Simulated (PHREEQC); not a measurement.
PHREEQC input (ion-association model, phreeqc.dat):

```
SOLUTION 1
  temp 20
  units mmol/kgw
  pH 7 charge
  F 34.48
  N(-3) 0.74
  S(6) 18
END
```

Output (species under 1e-12 mol/kgw left out):

```
Initial solution 1.

-----------------------------Solution composition------------------------------

	Elements           Molality       Moles

	F                 3.448e-02   3.448e-02
	N(-3)             7.400e-04   7.400e-04
	S(6)              1.800e-02   1.800e-02

----------------------------Description of solution----------------------------

                                       pH  =   1.634      Charge balance
                                       pe  =   4.000
    Specific Conductance (µS/cm,  20°C)  = 8762
                        Density (g/cm³)  =   0.99974
                               Volume (L)  =   1.00273
                        Activity of water  =   0.999
                 Ionic strength (mol/kgw)  =   3.552e-02
                       Mass of water (kg)  =   1.000e+00
                 Total alkalinity (eq/kg)  =  -6.974e-02
                       Temperature (°C)  =  20.00
                  Electrical balance (eq)  =   9.408e-14
 Percent error, 100*(Cat-|An|)/(Cat+|An|)  =   0.00
                               Iterations  =   8
                                  Total H  = 1.110851e+02
                                  Total O  = 5.557822e+01

----------------------------Distribution of species----------------------------

                                               Log       Log       Log    mole V
   Species          Molality    Activity  Molality  Activity     Gamma  cm³/mol

   H+              2.675e-02   2.323e-02    -1.573    -1.634    -0.061      0.00
   H2O             5.551e+01   9.986e-01     1.744    -0.001     0.000     18.05
F             3.448e-02
   HF              3.293e-02   3.320e-02    -1.482    -1.479     0.004     12.26
   F-              1.248e-03   1.042e-03    -2.904    -2.982    -0.078     -1.24
   HF2-            1.512e-04   1.272e-04    -3.821    -3.895    -0.075     21.95
N(-3)         7.400e-04
   NH4+            7.034e-04   5.816e-04    -3.153    -3.235    -0.083     17.91
   NH4SO4-         3.656e-05   3.077e-05    -4.437    -4.512    -0.075     36.25
   NH3             9.878e-12   9.959e-12   -11.005   -11.002     0.004     24.19
S(6)          1.800e-02
   HSO4-           9.905e-03   8.338e-03    -2.004    -2.079    -0.075     40.05
   SO4-2           8.059e-03   4.107e-03    -2.094    -2.386    -0.293     14.36
   NH4SO4-         3.656e-05   3.077e-05    -4.437    -4.512    -0.075     36.25

------------------------------Saturation indices-------------------------------

  Phase               SI** log IAP   log K(293 K,   1 atm)

  H2(g)           -11.31    -14.40   -3.09  H2
  H2O(g)           -1.63     -0.00    1.63  H2O
  NH3(g)          -12.90    -11.00    1.90  NH3
  O2(g)           -62.38    -65.23   -2.85  O2

**For a gas, SI = log10(fugacity). Fugacity = pressure * phi / 1 atm.
  For ideal gases, phi = 1.
```

This is a speciation only: nothing precipitates in the calculation. Rows of some solids may be left out of the saturation table. The pe isn't typed and stays at its default of 4, so the indices of metals, sulfur and redox gases mean little.
